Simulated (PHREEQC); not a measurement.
Predominance of Al at 25 °C: total Al 1e-06 mol/kgw, in an inert sodium salt; pH is set by adding NaOH or an inert acid, and the ionic strength runs from 0.10 to 0.23 mol/kgw over the map. No CO2 enters from the air. The second axis is log10 of total F in mol/kgw; Al is present as Al, under 0.21 atm of O2. Solids allowed: Gibbsite. Others were left out.  Each point names the form that holds most of the Al.

Model: ion-association model, wateq4f.dat, run in PHREEQC.

```
log total F | pH from 1 to 9 in steps of 0.5
  -2.6 | c c d d d d d d d d d d d d a e e
 -3.02 | c c c d d d d d d d d d d a a e e
 -3.43 | f c c c d d d d d d d d a a a e e
 -3.85 | f f c c c c c c c c c a a a a e e
 -4.27 | f f f c c c c c c c c a a a a e e
 -4.68 | b f f f c c c c c c a a a a a e e
  -5.1 | b b f f f f c c c c a a a a a e e
 -5.52 | b b b f f f f f f a a a a a a e e
 -5.93 | b b b b f f f f f a a a a a a e e
 -6.35 | b b b b b b b b b a a a a a a e e
 -6.77 | b b b b b b b b b a a a a a a e e
 -7.18 | b b b b b b b b b a a a a a a e e
  -7.6 | b b b b b b b b b a a a a a a e e
```

Key: a = Gibbsite (solid), b = Al+3, c = AlF2+, d = AlF3 (aq), e = Al(OH)4-, f = AlF+2.

Phases and species missing from the database can't appear, and slow reactions may keep a real system off this map. Fluoro complexes past AlF4- and FeF3 are missing from the database.
